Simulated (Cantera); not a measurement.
Gas-phase reforming

An isothermal, constant-pressure homogeneous reactor starts with 68.3 % CH4, 21.2 % CO2, 6.42 % H2, 4.10 % N2, at 1825 K and 3.36 atm.

Model: GRI-Mech 3.0 (53 species, 325 reactions), integrated in Cantera. GRI-Mech 3.0 stops at C3 and has no aromatics, soot or wall deposition, so with more carbon than oxygen in the feed, carbon stays in small species such as C2H2 where larger ones or solid carbon would form.

| t (s) | x CH4 | x CO2 | x H2 | x OH | x C2H2 | x O2 | x H2O |
|---|---|---|---|---|---|---|---|
| 1.00e-5 | 0.676 | 0.211 | 0.0674 | 8.79e-8 | 8.97e-6 | <1e-12 | 6.79e-5 |
| 3.88e-5 | 0.648 | 0.209 | 0.0856 | 1.75e-7 | 0.000779 | <1e-12 | 0.000508 |
| 0.000151 | 0.527 | 0.192 | 0.180 | 3.77e-7 | 0.0220 | 2.35e-12 | 0.00365 |
| 0.000585 | 0.317 | 0.146 | 0.349 | 8.07e-7 | 0.0962 | 1.04e-11 | 0.0202 |
| 0.00227 | 0.135 | 0.0672 | 0.456 | 1.82e-6 | 0.155 | 2.33e-11 | 0.0725 |
| 0.00881 | 0.0471 | 0.00965 | 0.497 | 2.46e-6 | 0.173 | 1.76e-11 | 0.105 |
| 0.0342 | 0.0320 | 0.00537 | 0.544 | 1.50e-6 | 0.152 | 6.41e-12 | 0.0659 |
| 0.133 | 0.0274 | 0.00164 | 0.590 | 3.80e-7 | 0.122 | <1e-12 | 0.0174 |
| 0.515 | 0.0257 | 2.97e-5 | 0.606 | 6.50e-9 | 0.111 | <1e-12 | 0.000303 |
| 2.00 | 0.0257 | 3.92e-7 | 0.606 | 8.73e-11 | 0.111 | <1e-12 | 4.05e-6 |
x: mole fraction; the columns are a selection and need not sum to one.

Equilibrium at this temperature and pressure: CH4 0.0246, CO2 4.11e-7, H2 0.607, OH 9.17e-11, C2H2 0.101, O2 <1e-12, H2O 4.26e-6 (gas phase only).
